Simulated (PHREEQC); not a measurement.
0.12 g of hydrous ferric oxide (600 m²/g; 0.2 weak and 0.005 strong sites per Fe, Dzombak-Morel constants, diffuse double layer) in 1 kg of water with 0.1 mol/kgw of an inert sodium salt and 0.00037 mmol/kgw CuCl2, at 25 °C; the pH is set by adding NaOH or the inert anion's acid. Oxygen alone is held at its pressure in air (log pO2 = -0.68). CO2 from the air is kept out. No solid was allowed to form.

Base run: PHREEQC, ion-association model, wateq4f.dat. Each further column changes one thing. The table gives Cu sorbed (%).

```tsv
pH	base	background salt from 0.1 to 0.01 mol/kgw	oxide from 0.12 to 0.6 g/kgw	0.001 mol/kgw BaCl2 added
3	0.0	0.0	0.1	0.0
3.5	0.1	0.2	(withheld)	0.1
4	1.1	1.3	5.3	1.1
5	42.7	41.7	(withheld)	42.6
5.5	84.7	84.1	96.6	(withheld)
6	97.6	97.6	99.5	97.5
6.5	99.6	99.7	99.9	99.6
7	99.9	99.9	100.0	(withheld)
8	99.9	99.9	100.0	99.7
8.5	99.9	99.9	100.0	99.5
9	99.9	99.9	100.0	99.2
```

**Question.** Some entries are withheld; supply them.

**Answer.** 
- 3.5, oxide from 0.12 to 0.6 g/kgw: 0.6
- 5, oxide from 0.12 to 0.6 g/kgw: 79.0
- 5.5, 0.001 mol/kgw BaCl2 added: 84.6
- 7, 0.001 mol/kgw BaCl2 added: 99.8

The database's constant for dissolved Cu(OH)2 is higher than later reviews accept. The oxide is taken as insoluble; below pH 4 it would dissolve.
